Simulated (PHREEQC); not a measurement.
Make-up at 20 °C: 0.018 mmol/kgw NiSO4, 0.002 mmol/kgw PbCl2, 0.00062 mmol/kgw Na2HPO4 and 0.0053 mmol/kgw CuCl2. Closed to the air; pH follows from the charge balance.

Computed with PHREEQC (ion-association model, wateq4f.dat).

No solid was allowed to form.

Problem. Order these Cu species by the share of Cu that they hold, largest first: CuSO4, Cu(OH)2, Cu+2, CuOH+.

Solution. Cu+2 (90 %), Cu(OH)2 (7.9 %), CuOH+ (1.8 %), CuSO4 (0.29 %)

The pH is 6.32 and the ionic strength 9.37e-5 mol/kgw. Examples of supersaturated solids here: Clpyromorphite, Hxypyromorphite. Others may be too. Species that the database lacks are ignored. H3PO4, which wateq4f.dat lacks, is added to it with the constant of phreeqc.dat. The database has no phosphate complexes of Pb, Cu, Ni.
